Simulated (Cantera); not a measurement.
A Cantera script and its output.

```python
import numpy as np
import cantera as ct

gas = ct.Solution("gri30.yaml")
gas.TPX = 1550, 620000, {'C2H6': 0.02, 'O2': 0.0038, 'N2': 1}
reactor = ct.IdealGasConstPressureReactor(gas, energy="off", clone=False)
net = ct.ReactorNet([reactor])
net.rtol, net.atol = 1e-08, 1e-18
show = ['C2H6', 'O2', 'NO', 'CH4', 'CH2CO']
times = np.geomspace(5e-05, 3, 10)

steps = ct.SolutionArray(gas, extra=["t"])
rows = []
print(f"{'t/s':>10s}{'T/K':>9s}{'P/Pa':>11s}" + "".join(f"{s:>11s}" for s in show))
for t in times:
    while net.time < t:
        t_next = net.step()
        steps.append(gas.state, t=t_next)
    rows.append([np.interp(t, steps.t, y) for y in (steps.T, steps.P, *steps(*show).X.T)])
    print(f"{t:10.3e}{rows[-1][0]:9.1f}{rows[-1][1]:11.4g}" + "".join(f"{x:11.3e}" for x in rows[-1][2:]))
rate = np.gradient(steps.T, steps.t)
print("integrator steps:", len(steps.t))
if steps.T.max() > steps.T[0] + 200:
    print(f"time of steepest temperature rise: {steps.t[rate.argmax()]:.4e} s")
gas.TPX = 1550, 620000, {'C2H6': 0.02, 'O2': 0.0038, 'N2': 1}
gas.equilibrate("TP")
print(f"equilibrium (TP): T = {gas.T:.1f} K  " + "  ".join(f"{s} {gas[s].X[0]:.3e}" for s in show))
```

Output:

```
       t/s      T/K       P/Pa       C2H6         O2         NO        CH4      CH2CO
 5.000e-05   1550.0    6.2e+05  9.185e-03  3.161e-03  3.643e-09  1.917e-03  1.092e-04
 1.698e-04   1550.0    6.2e+05  1.025e-03  1.664e-03  1.313e-08  4.206e-03  4.380e-04
 5.765e-04   1550.0    6.2e+05  6.036e-05  6.476e-04  1.666e-08  4.913e-03  2.618e-04
 1.957e-03   1550.0    6.2e+05  1.448e-05  2.594e-04  1.469e-08  5.153e-03  5.381e-05
 6.646e-03   1550.0    6.2e+05  4.640e-06  8.599e-05  1.243e-08  5.192e-03  7.567e-06
 2.257e-02   1550.0    6.2e+05  2.651e-06  9.760e-06  9.327e-09  5.112e-03  9.384e-07
 7.663e-02   1550.0    6.2e+05  2.196e-06  1.519e-08  4.271e-09  4.807e-03  3.201e-07
 2.602e-01   1550.0    6.2e+05  1.599e-06  2.348e-15  3.335e-10  4.054e-03  3.084e-07
 8.835e-01   1550.0    6.2e+05  9.590e-07  1.801e-15  2.211e-11  2.994e-03  2.767e-07
 3.000e+00   1550.0    6.2e+05  7.516e-07  8.657e-16  1.588e-11  2.557e-03  1.927e-07
integrator steps: 1738
equilibrium (TP): T = 1550.0 K  C2H6 1.460e-07  O2 1.575e-24  NO 4.623e-15  CH4 1.181e-03  CH2CO 5.945e-09
```

Model: GRI-Mech 3.0 (53 species, 325 reactions), integrated in Cantera. GRI-Mech 3.0 stops at C3 and has no aromatics, soot or wall deposition, so with more carbon than oxygen in the feed, carbon stays in small species such as C2H2 where larger ones or solid carbon would form.
